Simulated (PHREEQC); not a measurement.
AlCl3 is added in steps, without added water, to 1 kg of water holding 0.0018 mol ZnSO4 and 3.5e-05 mol NaCl, at 70 °C. Oxygen alone is held at its pressure in air (log pO2 = -0.68). The system is closed to CO2. Only these solids could form: Boehmite, Zincite(c), Zn4(OH)6SO4, Zn5(OH)8Cl2, Basaluminite, Halite, Mirabilite, Goslarite.

Base run: PHREEQC, ion-association model, wateq4f.dat. Each further column changes one thing. The table gives pH.

```json
[
 {"AlCl3 added (mol)": "0", "base": "5.38", "ZnSO4 from 0.0018 to 0.00036 mol/kgw": "5.62", "diluted 100-fold with water": "6.15", "0.0022 mol/kgw LiOH added": "6.22", "no solid may form": "5.38"},
 {"AlCl3 added (mol)": "0.00045", "base": "3.44", "ZnSO4 from 0.0018 to 0.00036 mol/kgw": "3.31", "diluted 100-fold with water": "3.25", "0.0022 mol/kgw LiOH added": "6.08", "no solid may form": "(withheld)"},
 {"AlCl3 added (mol)": "0.0009", "base": "3.29", "ZnSO4 from 0.0018 to 0.00036 mol/kgw": "3.17", "diluted 100-fold with water": "3.13", "0.0022 mol/kgw LiOH added": "3.67", "no solid may form": "3.70"},
 {"AlCl3 added (mol)": "0.00135", "base": "3.21", "ZnSO4 from 0.0018 to 0.00036 mol/kgw": "3.11", "diluted 100-fold with water": "3.08", "0.0022 mol/kgw LiOH added": "3.37", "no solid may form": "3.60"},
 {"AlCl3 added (mol)": "0.0018", "base": "3.15", "ZnSO4 from 0.0018 to 0.00036 mol/kgw": "(withheld)", "diluted 100-fold with water": "3.04", "0.0022 mol/kgw LiOH added": "3.26", "no solid may form": "3.53"},
 {"AlCl3 added (mol)": "0.00225", "base": "3.11", "ZnSO4 from 0.0018 to 0.00036 mol/kgw": "3.03", "diluted 100-fold with water": "3.01", "0.0022 mol/kgw LiOH added": "(withheld)", "no solid may form": "3.47"},
 {"AlCl3 added (mol)": "0.0027", "base": "3.07", "ZnSO4 from 0.0018 to 0.00036 mol/kgw": "3.01", "diluted 100-fold with water": "2.99", "0.0022 mol/kgw LiOH added": "3.14", "no solid may form": "3.43"},
 {"AlCl3 added (mol)": "0.00315", "base": "3.05", "ZnSO4 from 0.0018 to 0.00036 mol/kgw": "2.99", "diluted 100-fold with water": "2.98", "0.0022 mol/kgw LiOH added": "3.10", "no solid may form": "(withheld)"},
 {"AlCl3 added (mol)": "0.0036", "base": "3.03", "ZnSO4 from 0.0018 to 0.00036 mol/kgw": "2.98", "diluted 100-fold with water": "(withheld)", "0.0022 mol/kgw LiOH added": "3.07", "no solid may form": "(withheld)"}
]
```

### Question
Fill in the missing entries.

### Answer

- 0.00045, no solid may form: 3.86
- 0.0018, ZnSO4 from 0.0018 to 0.00036 mol/kgw: 3.06
- 0.00225, 0.0022 mol/kgw LiOH added: 3.19
- 0.00315, no solid may form: 3.39
- 0.0036, diluted 100-fold with water: 2.96
- 0.0036, no solid may form: 3.35

Away from 25 °C the constants follow the database's enthalpies or fits; those with neither stay at their 25 °C values. In at least one series the solution becomes supersaturated in solids that the run did not let form, among them Boehmite.
